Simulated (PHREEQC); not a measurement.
PHREEQC input (Pitzer model, pitzer.dat):

```
SOLUTION 1
  temp 25
  units mol/kgw
  pH 7 charge
  C(4) 2.3
  Na 4.6
  Cl 1.4
  K 1.4
END
```

Output (species under 1e-08 mol/kgw left out):

```
Initial solution 1.

-----------------------------Solution composition------------------------------

	Elements           Molality       Moles

	C(4)              2.300e+00   2.300e+00
	Cl                1.400e+00   1.400e+00
	K                 1.400e+00   1.400e+00
	Na                4.600e+00   4.600e+00

----------------------------Description of solution----------------------------

                                       pH  =  11.987      Charge balance
                                       pe  =   4.000
    Specific Conductance (µS/cm,  25°C)  = 138915
                        Density (g/cm³)  =   1.24274
                               Volume (L)  =   1.08493
                        Activity of water  =   0.851
                 Ionic strength (mol/kgw)  =   8.293e+00
                       Mass of water (kg)  =   1.000e+00
                 Total alkalinity (eq/kg)  =   4.600e+00
                       Total CO2 (mol/kg)  =   2.300e+00
                       Temperature (°C)  =  25.00
                  Electrical balance (eq)  =  -1.391e-12
 Percent error, 100*(Cat-|An|)/(Cat+|An|)  =  -0.00
                               Iterations  =  19
                         Gamma iterations  =   5
                      Osmotic coefficient  =   0.92276
                         Density of water  =   0.99704
                                  Total H  = 1.110274e+02
                                  Total O  = 6.241369e+01

----------------------------Distribution of species----------------------------

                                                    MacInnes  MacInnes
                                MacInnes       Log       Log       Log    mole V
   Species          Molality    Activity  Molality  Activity     Gamma  cm³/mol

   OH-             7.473e-03   8.363e-03    -2.127    -2.078     0.049      7.62
   H2O             5.551e+01   8.510e-01     1.744    -0.070     0.000     18.07
C(4)          2.300e+00
   CO3-2           2.293e+00   7.489e-02     0.360    -1.126    -1.486     11.67
   HCO3-           7.473e-03   1.685e-03    -2.127    -2.773    -0.647     41.15
Cl            1.400e+00
   Cl-             1.400e+00   9.385e-01     0.146    -0.028    -0.174     20.40
K             1.400e+00
   K+              1.400e+00   1.009e+00     0.146     0.004    -0.142     13.12
Na            4.600e+00
   Na+             4.600e+00   2.523e+00     0.663     0.402    -0.261      1.72

------------------------------Saturation indices-------------------------------

  Phase               SI** log IAP   log K(298 K,   1 atm)

  CO2(g)           -6.88     -8.35   -1.47  CO2
  H2O(g)           -1.57     -0.07    1.50  H2O
  Halite           -1.21      0.37    1.58  NaCl
  Kalicinite       -3.17    -13.11   -9.94  KHCO3
  Nahcolite        -1.97    -12.71  -10.74  NaHCO3
  Natron           -0.20     -1.02   -0.82  Na2CO3:10H2O
  Sylvite          -0.93     -0.02    0.90  KCl
  Trona            -1.79    -13.17  -11.38  Na3H(CO3)2:2H2O

**For a gas, SI = log10(fugacity). Fugacity = pressure * phi / 1 atm.
  For ideal gases, phi = 1.
```

This is a speciation only: nothing precipitates in the calculation. In brines, pH and single-ion activities rest on the MacInnes convention. Rows of some solids may be left out of the saturation table. The pe isn't typed and stays at its default of 4, so the indices of metals, sulfur and redox gases mean little.
